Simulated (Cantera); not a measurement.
**Adiabatic ignition**

An adiabatic, constant-pressure homogeneous reactor starts with C2H4 : O2 : N2 = 1 : 6.82 : 25.6 (molar parts), equivalence ratio 0.44, at 1375 K and 1.00 bar.

Computed with Cantera and GRI-Mech 3.0 (53 species, 325 reactions). GRI-Mech 3.0 was tuned for natural gas; its chemistry of ethylene as a main component is partial and can be far from experiment.

```json
[
 {"t (s)": "8.00e-6", "T (K)": "1375", "x C2H4": "0.0299", "x O2": "0.204", "x CH4": "7.89e-12", "x C2H2": "2.27e-7", "x NO": "<1e-12", "x CO2": "<1e-12"},
 {"t (s)": "1.80e-5", "T (K)": "1375", "x C2H4": "0.0299", "x O2": "0.204", "x CH4": "2.14e-10", "x C2H2": "5.11e-7", "x NO": "<1e-12", "x CO2": "<1e-12"},
 {"t (s)": "4.04e-5", "T (K)": "1375", "x C2H4": "0.0299", "x O2": "0.204", "x CH4": "5.24e-8", "x C2H2": "1.45e-6", "x NO": "<1e-12", "x CO2": "1.04e-9"},
 {"t (s)": "9.09e-5", "T (K)": "1916", "x C2H4": "5.50e-9", "x O2": "0.126", "x CH4": "1.72e-7", "x C2H2": "6.06e-9", "x NO": "1.38e-6", "x CO2": "0.0142"},
 {"t (s)": "0.000204", "T (K)": "2124", "x C2H4": "<1e-12", "x O2": "0.111", "x CH4": "<1e-12", "x C2H2": "<1e-12", "x NO": "3.69e-5", "x CO2": "0.0456"},
 {"t (s)": "0.000460", "T (K)": "2263", "x C2H4": "<1e-12", "x O2": "0.112", "x CH4": "<1e-12", "x C2H2": "<1e-12", "x NO": "0.000125", "x CO2": "0.0520"},
 {"t (s)": "0.00103", "T (K)": "2333", "x C2H4": "<1e-12", "x O2": "0.113", "x CH4": "<1e-12", "x C2H2": "<1e-12", "x NO": "0.000284", "x CO2": "0.0559"},
 {"t (s)": "0.00232", "T (K)": "2349", "x C2H4": "<1e-12", "x O2": "0.113", "x CH4": "<1e-12", "x C2H2": "<1e-12", "x NO": "0.000548", "x CO2": "0.0569"},
 {"t (s)": "0.00522", "T (K)": "2348", "x C2H4": "<1e-12", "x O2": "0.112", "x CH4": "<1e-12", "x C2H2": "<1e-12", "x NO": "0.00109", "x CO2": "0.0569"},
 {"t (s)": "0.0117", "T (K)": "2346", "x C2H4": "<1e-12", "x O2": "0.112", "x CH4": "<1e-12", "x C2H2": "<1e-12", "x NO": "0.00225", "x CO2": "0.0569"},
 {"t (s)": "0.0264", "T (K)": "2342", "x C2H4": "<1e-12", "x O2": "0.111", "x CH4": "<1e-12", "x C2H2": "<1e-12", "x NO": "0.00447", "x CO2": "0.0570"},
 {"t (s)": "0.0594", "T (K)": "2336", "x C2H4": "<1e-12", "x O2": "0.109", "x CH4": "<1e-12", "x C2H2": "<1e-12", "x NO": "0.00783", "x CO2": "0.0571"},
 {"t (s)": "0.133", "T (K)": "2331", "x C2H4": "<1e-12", "x O2": "0.108", "x CH4": "<1e-12", "x C2H2": "<1e-12", "x NO": "0.0108", "x CO2": "0.0571"},
 {"t (s)": "0.300", "T (K)": "2329", "x C2H4": "<1e-12", "x O2": "0.107", "x CH4": "<1e-12", "x C2H2": "<1e-12", "x NO": "0.0117", "x CO2": "0.0572"}
]
```
x: mole fraction; the columns are a selection and need not sum to one.

```
Item                                                              Result
---------------------------------  -------------------------------------
time of steepest temperature rise                                81.0 µs
temperature at 0.300 s                                            2329 K
equilibrium temperature                                           2329 K
x(C2H4) at 0.300 s                 <1e-12 (gas-phase equilibrium <1e-12)
x(O2) at 0.300 s                     0.107 (gas-phase equilibrium 0.107)
x(CH4) at 0.300 s                  <1e-12 (gas-phase equilibrium <1e-12)
```
